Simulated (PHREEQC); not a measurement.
PHREEQC input (ion-association model, phreeqc.dat):

```
SOLUTION 1
  temp 20
  units mol/kgw
  pH 7 charge
  N(5) 0.09
  Cl 0.0443
  Al 0.014
  K 0.0023
  C(4) 1 CO2(g) -3.4
END
```

Output:

```
Initial solution 1.

-----------------------------Solution composition------------------------------

	Elements           Molality       Moles

	Al                1.400e-02   1.400e-02
	C(4)              1.497e-05   1.497e-05  Equilibrium with CO2(g)
	Cl                4.430e-02   4.430e-02
	K                 2.300e-03   2.300e-03
	N(5)              9.000e-02   9.000e-02

----------------------------Description of solution----------------------------

                                       pH  =   1.141      Charge balance
                                       pe  =   4.000
    Specific Conductance (µS/cm,  20°C)  = 30609
                        Density (g/cm³)  =   1.00299
                               Volume (L)  =   1.00470
                        Activity of water  =   0.996
                 Ionic strength (mol/kgw)  =   1.763e-01
                       Mass of water (kg)  =   1.000e+00
                 Total alkalinity (eq/kg)  =  -9.000e-02
                       Total CO2 (mol/kg)  =   1.497e-05
                       Temperature (°C)  =  20.00
                  Electrical balance (eq)  =   9.056e-17
 Percent error, 100*(Cat-|An|)/(Cat+|An|)  =   0.00
                               Iterations  =  23
                                  Total H  = 1.111024e+02
                                  Total O  = 5.577625e+01

----------------------------Distribution of species----------------------------

                                               Log       Log       Log    mole V
   Species          Molality    Activity  Molality  Activity     Gamma  cm³/mol

   H+              9.000e-02   7.234e-02    -1.046    -1.141    -0.095      0.00
   OH-             1.311e-13   9.425e-14   -12.882   -13.026    -0.143     -3.79
   H2O             5.551e+01   9.959e-01     1.744    -0.002     0.000     18.05
Al            1.400e-02
   Al+3            1.400e-02   1.960e-03    -1.854    -2.708    -0.854    -40.59
   AlOH+2          5.926e-07   1.929e-07    -6.227    -6.715    -0.487    -26.81
   Al(OH)2+        1.758e-11   1.328e-11   -10.755   -10.877    -0.122     (0)
   Al(OH)3         1.768e-17   1.841e-17   -16.753   -16.735     0.018     (0)
   Al(OH)4-        6.080e-22   4.495e-22   -21.216   -21.347    -0.131     (0)
C(4)          1.497e-05
   CO2             1.497e-05   1.559e-05    -4.825    -4.807     0.018     34.19
   HCO3-           1.180e-10   8.910e-11    -9.928   -10.050    -0.122     25.06
   (CO2)2          3.615e-12   3.765e-12   -11.442   -11.424     0.018     68.37
   CO3-2           1.593e-19   5.187e-20   -18.798   -19.285    -0.487     -4.21
Cl            4.430e-02
   Cl-             4.430e-02   3.219e-02    -1.354    -1.492    -0.139     18.25
H(0)          7.484e-14
   H2              3.742e-14   3.897e-14   -13.427   -13.409     0.018     28.61
K             2.300e-03
   K+              2.300e-03   1.664e-03    -2.638    -2.779    -0.141      9.14
N(5)          9.000e-02
   NO3-            9.000e-02   6.367e-02    -1.046    -1.196    -0.150     29.35
O(0)          0.000e+00
   O2              0.000e+00   0.000e+00   -67.224   -67.206     0.018     29.98

------------------------------Saturation indices-------------------------------

  Phase               SI** log IAP   log K(293 K,   1 atm)

  Al(OH)3(a)      -10.42      0.71   11.13  Al(OH)3
  CO2(g)           -3.40     -4.81   -1.41  CO2	 Pressure   0.0 atm, phi 1.000
  Gibbsite         -7.69      0.71    8.40  Al(OH)3
  H2(g)           -10.32    -13.41   -3.09  H2
  H2O(g)           -1.64     -0.00    1.63  H2O
  O2(g)           -64.35    -67.21   -2.85  O2
  Sylvite          -5.15     -4.27    0.87  KCl

**For a gas, SI = log10(fugacity). Fugacity = pressure * phi / 1 atm.
  For ideal gases, phi = 1.
```

This is a speciation only: nothing precipitates in the calculation. Rows of some solids may be left out of the saturation table. The pe isn't typed and stays at its default of 4, so the indices of metals, sulfur and redox gases mean little.
